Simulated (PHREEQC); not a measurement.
PHREEQC input (ion-association model, wateq4f.dat):

```
SOLUTION 1
  temp 20
  units mol/kgw
  pH 7 charge
  F 0.00182
  N(-3) 0.00022
  Si 1.2e-06
END
```

Output (species under 1e-08 mol/kgw left out):

```
Initial solution 1.

-----------------------------Solution composition------------------------------

	Elements           Molality       Moles

	F                 1.820e-03   1.820e-03
	N(-3)             2.200e-04   2.200e-04
	Si                1.200e-06   1.200e-06

----------------------------Description of solution----------------------------

                                       pH  =   3.156      Charge balance
                                       pe  =   4.000
                        Activity of water  =   1.000
                 Ionic strength (mol/kgw)  =   9.424e-04
                       Mass of water (kg)  =   1.000e+00
                 Total alkalinity (eq/kg)  =  -1.600e-03
                       Temperature (°C)  =  20.00
                  Electrical balance (eq)  =  -2.185e-18
 Percent error, 100*(Cat-|An|)/(Cat+|An|)  =  -0.00
                               Iterations  =  11
                                  Total H  = 1.110149e+02
                                  Total O  = 5.550622e+01

----------------------------Distribution of species----------------------------

                                               Log       Log       Log    mole V
   Species          Molality    Activity  Molality  Activity     Gamma  cm³/mol

   H+              7.221e-04   6.988e-04    -3.141    -3.156    -0.014      0.00
   H2O             5.551e+01   1.000e+00     1.744    -0.000     0.000     18.05
F             1.820e-03
   F-              9.384e-04   9.066e-04    -3.028    -3.043    -0.015     (0)
   HF              8.689e-04   8.691e-04    -3.061    -3.061     0.000     (0)
   HF2-            3.001e-06   2.899e-06    -5.523    -5.538    -0.015     (0)
   H2F2            2.352e-06   2.352e-06    -5.629    -5.629     0.000     (0)
   SiF6-2          3.220e-07   2.810e-07    -6.492    -6.551    -0.059     (0)
N(-3)         2.200e-04
   NH4+            2.200e-04   2.126e-04    -3.658    -3.672    -0.015     (0)
Si            1.200e-06
   H4SiO4          8.780e-07   8.782e-07    -6.057    -6.056     0.000     (0)
   SiF6-2          3.220e-07   2.810e-07    -6.492    -6.551    -0.059     (0)

------------------------------Saturation indices-------------------------------

  Phase               SI** log IAP   log K(293 K,   1 atm)

  Chalcedony       -2.45     -6.06   -3.61  SiO2
  Cristobalite     -2.40     -6.06   -3.66  SiO2
  H2(g)           -14.31    -17.44   -3.13  H2
  H2O(g)           -1.64     -0.00    1.64  H2O
  NH3(g)          -11.79     -9.92    1.87  NH3
  O2(g)           -56.29    -59.14   -2.85  O2
  Quartz           -2.00     -6.06   -4.06  SiO2
  Silicagel        -2.98     -6.06   -3.07  SiO2
  SiO2(a)          -3.30     -6.06   -2.75  SiO2

**For a gas, SI = log10(fugacity). Fugacity = pressure * phi / 1 atm.
  For ideal gases, phi = 1.
```

This is a speciation only: nothing precipitates in the calculation. SiF6-2 is the database's only silicon fluoride. Rows of some solids may be left out of the saturation table. The pe isn't typed and stays at its default of 4, so the indices of metals, sulfur and redox gases mean little.
